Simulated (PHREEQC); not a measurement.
PHREEQC input (ion-association model, phreeqc.dat):

```
SOLUTION 1
  temp 20
  units mol/kgw
  pH 7 charge
  Cl 0.0693
  Al 0.0033
  Cu(2) 0.0012
END
```

Output (species under 1e-12 mol/kgw left out):

```
Initial solution 1.

-----------------------------Solution composition------------------------------

	Elements           Molality       Moles

	Al                3.300e-03   3.300e-03
	Cl                6.930e-02   6.930e-02
	Cu(2)             1.200e-03   1.200e-03

----------------------------Description of solution----------------------------

                                       pH  =   1.322      Charge balance
                                       pe  =   4.000
    Specific Conductance (µS/cm,  20°C)  = 19392
                        Density (g/cm³)  =   0.99979
                               Volume (L)  =   1.00289
                        Activity of water  =   0.998
                 Ionic strength (mol/kgw)  =   8.026e-02
                       Mass of water (kg)  =   1.000e+00
                 Total alkalinity (eq/kg)  =  -5.700e-02
                       Temperature (°C)  =  20.00
                  Electrical balance (eq)  =   8.926e-17
 Percent error, 100*(Cat-|An|)/(Cat+|An|)  =   0.00
                               Iterations  =  13
                                  Total H  = 1.110694e+02
                                  Total O  = 5.550622e+01

----------------------------Distribution of species----------------------------

                                               Log       Log       Log    mole V
   Species          Molality    Activity  Molality  Activity     Gamma  cm³/mol

   H+              5.700e-02   4.762e-02    -1.244    -1.322    -0.078      0.00
   H2O             5.551e+01   9.978e-01     1.744    -0.001     0.000     18.05
Al            3.300e-03
   Al+3            3.300e-03   6.546e-04    -2.482    -3.184    -0.703    -40.89
   AlOH+2          2.362e-07   9.806e-08    -6.627    -7.009    -0.382    -27.00
   Al(OH)2+        1.279e-11   1.027e-11   -10.893   -10.988    -0.095     (0)
Cl            6.930e-02
   Cl-             6.923e-02   5.426e-02    -1.160    -1.266    -0.106     18.13
   CuCl+           7.002e-05   5.505e-05    -4.155    -4.259    -0.104      2.28
   CuCl2           1.490e-06   1.518e-06    -5.827    -5.819     0.008     24.79
   CuCl3-          3.398e-10   2.671e-10    -9.469    -9.573    -0.104     (0)
Cu(2)         1.200e-03
   Cu+2            1.128e-03   4.835e-04    -2.948    -3.316    -0.368    -25.99
   CuCl+           7.002e-05   5.505e-05    -4.155    -4.259    -0.104      2.28
   CuCl2           1.490e-06   1.518e-06    -5.827    -5.819     0.008     24.79
   CuCl3-          3.398e-10   2.671e-10    -9.469    -9.573    -0.104     (0)
   CuOH+           1.289e-10   1.013e-10    -9.890    -9.994    -0.104     (0)

------------------------------Saturation indices-------------------------------

  Phase               SI** log IAP   log K(293 K,   1 atm)

  Al(OH)3(a)      -10.35      0.78   11.13  Al(OH)3
  Gibbsite         -7.62      0.78    8.40  Al(OH)3
  H2(g)           -10.68    -13.77   -3.09  H2
  H2O(g)           -1.63     -0.00    1.63  H2O
  O2(g)           -63.62    -66.48   -2.85  O2

**For a gas, SI = log10(fugacity). Fugacity = pressure * phi / 1 atm.
  For ideal gases, phi = 1.
```

No solid was allowed to form. Rows of some solids may be left out of the saturation table. The pe isn't typed and stays at its default of 4, so the indices of metals, sulfur and redox gases mean little.
